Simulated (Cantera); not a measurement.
Input (Python, Cantera) and output of one run.

```python
import numpy as np
import cantera as ct

gas_names = """
    O2 SO2
""".split()
cond_names = """
    Fe(d) FeO(L) FeS(L) Fe2O3(s) Fe3O4(s)
""".split()


# ... load() reads the species with a 1 bar reference pressure and builds the phases ...
species = {s.name: s for s in load("nasa_gas.yaml", gas_names) + load("nasa_condensed.yaml", cond_names)}
T = 1800
g = {n: (s.thermo.h(T) - T * s.thermo.s(T)) / (ct.gas_constant * T * np.log(10)) for n, s in species.items()}
valid = cond_names  # the entries whose range holds T


def stable(la, lb):
    # potentials (over RT ln 10) of the two non-metals from log10 p(O2) and log10 p(SO2) in bar
    mu = {}
    mu["O"] = (g["O2"] + la) / 2
    mu["S"] = (g["SO2"] + lb - 2 * mu["O"]) / 1
    cost = {}
    for n in valid:
        c = species[n].composition
        cost[n] = (g[n] - sum(c.get(e, 0) * m for e, m in mu.items())) / c["Fe"]
    return min(cost, key=cost.get)


results = []
for lb in [1, 0.2, -0.6, -1.4, -2.2, -3, -3.8, -4.6, -5.4, -6.2, -7]:
    row = [stable(la, lb) for la in [-25, -23, -21, -19, -17, -15, -13, -11, -9, -7, -5, -3, -1, 1]]
    results.append(row)
    print(f"{lb:6.1f}  " + " ".join(f"{valid.index(n):x}" for n in row))
print("key: " + ", ".join(f"{i:x} {n}" for i, n in enumerate(valid)))
```

It prints:

```
   1.0  2 2 2 2 2 2 2 2 2 2 1 4 4 3
   0.2  2 2 2 2 2 2 2 2 2 2 1 4 4 3
  -0.6  2 2 2 2 2 2 2 2 2 2 1 4 4 3
  -1.4  2 2 2 2 2 2 2 2 2 1 1 4 4 3
  -2.2  2 2 2 2 2 2 2 2 2 1 1 4 4 3
  -3.0  2 2 2 2 2 2 2 2 2 1 1 4 4 3
  -3.8  2 2 2 2 2 2 2 2 2 1 1 4 4 3
  -4.6  2 2 2 2 2 2 2 2 1 1 1 4 4 3
  -5.4  2 2 2 2 2 2 2 2 1 1 1 4 4 3
  -6.2  2 2 2 2 2 2 2 0 1 1 1 4 4 3
  -7.0  2 2 2 2 2 2 2 0 1 1 1 4 4 3
key: 0 Fe(d), 1 FeO(L), 2 FeS(L), 3 Fe2O3(s), 4 Fe3O4(s)
```

Cantera with NASA thermochemical tables; ideal gases at 1 bar, condensed phases pure. FeO, FeS: taken at fixed stoichiometry. Part of the grid cannot be reached: there another gas would pass 10 bar, or a non-metal would condense.
